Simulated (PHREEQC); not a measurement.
PHREEQC input (ion-association model, wateq4f.dat):

```
SOLUTION 1
  temp 20
  units mol/kgw
  pH 7 charge
  As(5) 0.0085
  C(4) 0.00011
  Na 0.00011
  S(6) 0.145
  Cu(2) 0.145
END
```

Output:

```
Initial solution 1.

-----------------------------Solution composition------------------------------

	Elements           Molality       Moles

	As(5)             8.500e-03   8.500e-03
	C(4)              1.100e-04   1.100e-04
	Cu(2)             1.450e-01   1.450e-01
	Na                1.100e-04   1.100e-04
	S(6)              1.450e-01   1.450e-01

----------------------------Description of solution----------------------------

                                       pH  =   2.717      Charge balance
                                       pe  =   4.000
                        Activity of water  =   0.996
                 Ionic strength (mol/kgw)  =   2.934e-01
                       Mass of water (kg)  =   1.000e+00
                 Total alkalinity (eq/kg)  =  -8.390e-03
                       Total CO2 (mol/kg)  =   1.100e-04
                       Temperature (°C)  =  20.00
                  Electrical balance (eq)  =  -3.224e-13
 Percent error, 100*(Cat-|An|)/(Cat+|An|)  =  -0.00
                               Iterations  =  12
                                  Total H  = 1.110378e+02
                                  Total O  = 5.612044e+01

----------------------------Distribution of species----------------------------

                                               Log       Log       Log    mole V
   Species          Molality    Activity  Molality  Activity     Gamma  cm³/mol

   H+              2.449e-03   1.921e-03    -2.611    -2.717    -0.105      0.00
   OH-             5.196e-12   3.521e-12   -11.284   -11.453    -0.169     (0)
   H2O             5.551e+01   9.961e-01     1.744    -0.002     0.000     18.05
As(5)         8.500e-03
   H2AsO4-         6.794e-03   4.999e-03    -2.168    -2.301    -0.133     (0)
   H3AsO4          1.706e-03   1.825e-03    -2.768    -2.739     0.029     (0)
   HAsO4-2         6.006e-07   1.761e-07    -6.221    -6.754    -0.533     (0)
   AsO4-3          2.862e-15   1.811e-16   -14.543   -15.742    -1.199     (0)
C(4)          1.100e-04
   CO2             1.096e-04   1.173e-04    -3.960    -3.931     0.029     (0)
   CuHCO3+         3.737e-07   2.750e-07    -6.427    -6.561    -0.133     (0)
   HCO3-           3.483e-08   2.524e-08    -7.458    -7.598    -0.140     (0)
   CuCO3           6.040e-11   6.462e-11   -10.219   -10.190     0.029     (0)
   NaHCO3          9.769e-13   1.045e-12   -12.010   -11.981     0.029     (0)
   CO3-2           2.007e-15   5.534e-16   -14.697   -15.257    -0.560     (0)
   NaCO3-          8.104e-19   5.872e-19   -18.091   -18.231    -0.140     (0)
   Cu(CO3)2-2      1.535e-22   4.502e-23   -21.814   -22.347    -0.533     (0)
Cu(2)         1.450e-01
   Cu+2            7.378e-02   2.174e-02    -1.132    -1.663    -0.531     (0)
   CuSO4           7.122e-02   7.620e-02    -1.147    -1.118     0.029     (0)
   CuHCO3+         3.737e-07   2.750e-07    -6.427    -6.561    -0.133     (0)
   CuOH+           1.631e-07   1.128e-07    -6.788    -6.948    -0.160     (0)
   Cu2(OH)2+2      1.145e-08   3.358e-09    -7.941    -8.474    -0.533     (0)
   Cu(OH)2         1.142e-10   1.222e-10    -9.942    -9.913     0.029     (0)
   CuCO3           6.040e-11   6.462e-11   -10.219   -10.190     0.029     (0)
   Cu(OH)3-        5.188e-21   3.818e-21   -20.285   -20.418    -0.133     (0)
   Cu(CO3)2-2      1.535e-22   4.502e-23   -21.814   -22.347    -0.533     (0)
   Cu(OH)4-2       1.347e-30   3.951e-31   -29.871   -30.403    -0.533     (0)
H(0)          5.136e-17
   H2              2.568e-17   2.747e-17   -16.590   -16.561     0.029     (0)
Na            1.100e-04
   Na+             1.012e-04   7.364e-05    -3.995    -4.133    -0.138     (0)
   NaSO4-          8.768e-06   6.354e-06    -5.057    -5.197    -0.140     (0)
   NaHCO3          9.769e-13   1.045e-12   -12.010   -11.981     0.029     (0)
   NaCO3-          8.104e-19   5.872e-19   -18.091   -18.231    -0.140     (0)
O(0)          0.000e+00
   O2              0.000e+00   0.000e+00   -60.932   -60.902     0.029     (0)
S(6)          1.450e-01
   CuSO4           7.122e-02   7.620e-02    -1.147    -1.118     0.029     (0)
   SO4-2           6.954e-02   1.778e-02    -1.158    -1.750    -0.592     (0)
   HSO4-           4.237e-03   2.984e-03    -2.373    -2.525    -0.152     (0)
   NaSO4-          8.768e-06   6.354e-06    -5.057    -5.197    -0.140     (0)

------------------------------Saturation indices-------------------------------

  Phase               SI** log IAP   log K(293 K,   1 atm)

  Antlerite        -4.17      4.12    8.29  Cu3(OH)4SO4
  As2O5(cr)       -13.79     -5.47    8.32  As2O5
  Azurite         -13.46     -9.32    4.14  Cu3(OH)2(CO3)2
  Brochantite      -7.45      7.89   15.34  Cu4(OH)6SO4
  Chalcanthite     -0.76     -3.42   -2.66  CuSO4:5H2O
  CO2(g)           -2.52     -3.93   -1.41  CO2
  Cu(OH)2          -5.06      3.77    8.83  Cu(OH)2
  Cu3(AsO4)2:6w    -1.36    -36.48  -35.12  Cu3(AsO4)2:6H2O
  CuCO3            -7.29    -16.92   -9.63  CuCO3
  CuOCuSO4        -11.62      0.36   11.97  CuO:CuSO4
  CuSO4            -6.65     -3.41    3.24  CuSO4
  H2(g)           -13.43    -16.56   -3.13  H2
  H2O(g)           -1.64     -0.00    1.64  H2O
  Langite          -9.40      7.89   17.29  Cu4(OH)6SO4:H2O
  Malachite        -8.17     -2.78    5.40  Cu2(OH)2CO3
  Mirabilite       -8.68    -10.03   -1.35  Na2SO4:10H2O
  Nahcolite       -11.14    -11.73   -0.59  NaHCO3
  Natron          -22.03    -23.54   -1.51  Na2CO3:10H2O
  O2(g)           -58.05    -60.90   -2.85  O2
  Tenorite         -4.04      3.77    7.81  CuO
  Thenardite       -9.84    -10.02   -0.17  Na2SO4
  Thermonatrite   -23.68    -23.52    0.16  Na2CO3:H2O
  Trona           -34.69    -35.26   -0.57  NaHCO3:Na2CO3:2H2O

**For a gas, SI = log10(fugacity). Fugacity = pressure * phi / 1 atm.
  For ideal gases, phi = 1.
```

This is a speciation only: nothing precipitates in the calculation. Complexes and solids missing from the database can't appear. The database has no arsenate complexes of Cu. Rows of some solids may be left out of the saturation table. The pe isn't typed and stays at its default of 4, so the indices of metals, sulfur and redox gases mean little.
